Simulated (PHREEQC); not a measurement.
PHREEQC input (ion-association model, wateq4f.dat):

```
SOLUTION 1
  temp 85
  units mol/kgw
  pH 7 charge
  S(6) 0.05
  Cu(2) 0.05
  Cl 0.398
  Ca 0.054
  F 6.3e-05
  Na 0.290063
END
```

Output (species under 1e-12 mol/kgw left out):

```
Initial solution 1.

-----------------------------Solution composition------------------------------

	Elements           Molality       Moles

	Ca                5.400e-02   5.400e-02
	Cl                3.980e-01   3.980e-01
	Cu(2)             5.000e-02   5.000e-02
	F                 6.300e-05   6.300e-05
	Na                2.901e-01   2.901e-01
	S(6)              5.000e-02   5.000e-02

----------------------------Description of solution----------------------------

                                       pH  =   4.376      Charge balance
                                       pe  =   4.000
                        Activity of water  =   0.987
                 Ionic strength (mol/kgw)  =   5.035e-01
                       Mass of water (kg)  =   1.000e+00
                 Total alkalinity (eq/kg)  =  -4.065e-14
                       Temperature (°C)  =  85.00
                  Electrical balance (eq)  =   7.307e-11
 Percent error, 100*(Cat-|An|)/(Cat+|An|)  =   0.00
                               Iterations  =   8
                                  Total H  = 1.110129e+02
                                  Total O  = 5.570643e+01

----------------------------Distribution of species----------------------------

                                               Log       Log       Log    mole V
   Species          Molality    Activity  Molality  Activity     Gamma  cm³/mol

   H+              5.669e-05   4.207e-05    -4.246    -4.376    -0.130      0.00
   OH-             1.185e-08   7.099e-09    -7.926    -8.149    -0.223     (0)
   H2O             5.551e+01   9.867e-01     1.744    -0.006     0.000     18.60
Ca            5.400e-02
   Ca+2            4.225e-02   9.212e-03    -1.374    -2.036    -0.662     (0)
   CaSO4           1.172e-02   1.316e-02    -1.931    -1.881     0.050     (0)
   CaHSO4+         1.368e-05   9.629e-06    -4.864    -5.016    -0.153     (0)
   CaF+            9.929e-06   6.613e-06    -5.003    -5.180    -0.177     (0)
   CaOH+           5.277e-11   3.586e-11   -10.278   -10.445    -0.168     (0)
Cl            3.980e-01
   Cl-             3.609e-01   2.199e-01    -0.443    -0.658    -0.215     (0)
   CuCl+           3.034e-02   1.875e-02    -1.518    -1.727    -0.209     (0)
   CuCl2           3.385e-03   3.801e-03    -2.470    -2.420     0.050     (0)
   CuCl3-          1.163e-05   7.186e-06    -4.935    -5.144    -0.209     (0)
   CuCl4-2         1.398e-07   2.517e-08    -6.854    -7.599    -0.745     (0)
Cu(2)         5.000e-02
   CuCl+           3.034e-02   1.875e-02    -1.518    -1.727    -0.209     (0)
   Cu+2            1.288e-02   2.746e-03    -1.890    -2.561    -0.671     (0)
   CuCl2           3.385e-03   3.801e-03    -2.470    -2.420     0.050     (0)
   CuSO4           3.166e-03   3.555e-03    -2.500    -2.449     0.050     (0)
   Cu2(OH)2+2      1.054e-04   2.585e-05    -3.977    -4.588    -0.610     (0)
   CuCl3-          1.163e-05   7.186e-06    -4.935    -5.144    -0.209     (0)
   CuF+            2.886e-06   2.031e-06    -5.540    -5.692    -0.153     (0)
   CuOH+           1.042e-06   6.440e-07    -5.982    -6.191    -0.209     (0)
   CuCl4-2         1.398e-07   2.517e-08    -6.854    -7.599    -0.745     (0)
   Cu(OH)2         2.810e-08   3.155e-08    -7.551    -7.501     0.050     (0)
F             6.300e-05
   F-              4.293e-05   2.571e-05    -4.367    -4.590    -0.223     (0)
   CaF+            9.929e-06   6.613e-06    -5.003    -5.180    -0.177     (0)
   HF              4.758e-06   5.343e-06    -5.323    -5.272     0.050     (0)
   CuF+            2.886e-06   2.031e-06    -5.540    -5.692    -0.153     (0)
   NaF             2.498e-06   2.805e-06    -5.602    -5.552     0.050     (0)
   HF2-            9.673e-10   5.793e-10    -9.014    -9.237    -0.223     (0)
   H2F2            6.107e-12   6.858e-12   -11.214   -11.164     0.050     (0)
Na            2.901e-01
   Na+             2.812e-01   1.896e-01    -0.551    -0.722    -0.171     (0)
   NaSO4-          8.833e-03   5.858e-03    -2.054    -2.232    -0.178     (0)
   NaF             2.498e-06   2.805e-06    -5.602    -5.552     0.050     (0)
S(6)          5.000e-02
   SO4-2           2.613e-02   4.491e-03    -1.583    -2.348    -0.765     (0)
   CaSO4           1.172e-02   1.316e-02    -1.931    -1.881     0.050     (0)
   NaSO4-          8.833e-03   5.858e-03    -2.054    -2.232    -0.178     (0)
   CuSO4           3.166e-03   3.555e-03    -2.500    -2.449     0.050     (0)
   HSO4-           1.368e-04   8.694e-05    -3.864    -4.061    -0.197     (0)
   CaHSO4+         1.368e-05   9.629e-06    -4.864    -5.016    -0.153     (0)

------------------------------Saturation indices-------------------------------

  Phase               SI** log IAP   log K(358 K,   1 atm)

  Antlerite        -0.84      7.45    8.29  Cu3(OH)4SO4
  Atacamite         2.29      7.33    5.04  Cu2(OH)3Cl
  Brochantite      -1.71     13.63   15.34  Cu4(OH)6SO4
  Chalcanthite     -2.47     -4.94   -2.46  CuSO4:5H2O
  Cu(OH)2          -0.59      6.18    6.77  Cu(OH)2
  CuF2             -9.49    -11.74   -2.26  CuF2
  CuF2:2H2O        -6.75    -11.75   -5.00  CuF2:2H2O
  CuOCuSO4         -5.89      1.28    7.16  CuO:CuSO4
  CuSO4            -5.69     -4.91    0.78  CuSO4
  Fluorite         -1.02    -11.22  -10.20  CaF2
  Gypsum            0.37     -4.39   -4.77  CaSO4:2H2O
  H2(g)           -16.75    -20.12   -3.37  H2
  H2O(g)           -0.22     -0.01    0.22  H2O
  Halite           -3.07     -1.38    1.69  NaCl
  Langite           1.70     13.62   11.93  Cu4(OH)6SO4:H2O
  Melanothallite   -6.09     -3.88    2.22  CuCl2
  Mirabilite       -5.07     -3.85    1.22  Na2SO4:10H2O
  O2(g)           -32.93    -36.04   -3.11  O2
  Portlandite     -12.29      6.70   18.99  Ca(OH)2
  Tenorite          0.44      6.18    5.75  CuO
  Thenardite       -3.54     -3.79   -0.25  Na2SO4

**For a gas, SI = log10(fugacity). Fugacity = pressure * phi / 1 atm.
  For ideal gases, phi = 1.
```

This is a speciation only: nothing precipitates in the calculation. The solution is supersaturated, for example in Atacamite, Gypsum, so a real one may precipitate; this is no full list. At this temperature some constants are extrapolated from 25 °C, and those without enthalpy data are left unchanged. Rows of some solids may be left out of the saturation table. The pe isn't typed and stays at its default of 4, so the indices of metals, sulfur and redox gases mean little. Solids whose constants lack an enthalpy keep their 25 °C log K in the table.
